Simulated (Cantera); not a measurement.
Input (Python, Cantera):

```python
import numpy as np
import cantera as ct

gas = ct.Solution("gri30.yaml")
gas.TPX = 800, 1500000, {'C2H6': 1, 'O2': 4.38, 'N2': 16.4}
inlet = ct.Reservoir(gas, clone=True)
gas.equilibrate("HP")  # start burning
reactor = ct.IdealGasConstPressureReactor(gas, energy="on", clone=False)
exhaust = ct.Reservoir(gas, clone=True)
tau = [0.37, 0.12, 0.038, 0.012, 0.0038, 0.0012, 0.00039, 0.00012, 3.9e-05][0]
for a, b in ((inlet, reactor), (reactor, exhaust)):
    ct.MassFlowController(a, b, mdot=lambda t: reactor.mass / tau)
net = ct.ReactorNet([reactor])
show = ['C2H6', 'O2', 'H2', 'CO2', 'HCO', 'CH4', 'HO2']

rows = []
print(f"{'tau/s':>10s}{'T/K':>9s}" + "".join(f"{s:>11s}" for s in show))
for tau in [0.37, 0.12, 0.038, 0.012, 0.0038, 0.0012, 0.00039, 0.00012, 3.9e-05]:
    net.initial_time = 0.0
    net.advance(30 * tau)
    before = gas.X
    net.advance(40 * tau)
    drift = np.max(np.abs(gas.X - before) / (gas.X + 1e-9))
    rows.append([gas.T, *gas[show].X, drift])
    print(f"{tau:10.3e}{gas.T:9.1f}" + "".join(f"{x:11.3e}" for x in gas[show].X))
```

It prints:

```
     tau/s      T/K       C2H6         O2         H2        CO2        HCO        CH4        HO2
 3.700e-01   2396.0  4.051e-09  3.607e-02  6.342e-04  8.704e-02  9.077e-10  5.287e-09  6.500e-06
 1.200e-01   2396.7  1.243e-08  3.626e-02  6.363e-04  8.703e-02  1.490e-09  1.617e-08  6.544e-06
 3.800e-02   2398.3  3.883e-08  3.675e-02  6.424e-04  8.699e-02  3.357e-09  4.997e-08  6.659e-06
 1.200e-02   2400.9  1.204e-07  3.764e-02  6.588e-04  8.689e-02  9.319e-09  1.511e-07  6.890e-06
 3.800e-03   2402.2  3.701e-07  3.868e-02  7.017e-04  8.663e-02  2.821e-08  4.396e-07  7.256e-06
 1.200e-03   2398.1  1.136e-06  3.962e-02  8.185e-04  8.593e-02  8.783e-08  1.183e-06  7.917e-06
 3.900e-04   2382.6  3.326e-06  4.067e-02  1.109e-03  8.423e-02  2.660e-07  2.640e-06  9.525e-06
 1.200e-04   2345.6  9.891e-06  4.257e-02  1.763e-03  8.040e-02  8.547e-07  5.244e-06  1.415e-05
 3.900e-05   2282.9  2.768e-05  4.589e-02  2.811e-03  7.389e-02  2.670e-06  1.130e-05  2.517e-05
```

Cantera simulation using GRI-Mech 3.0 (53 species, 325 reactions); the numbers are that mechanism's predictions, not measurements. The pressure lies above the range GRI-Mech 3.0 was tuned for (to about 10 atm).
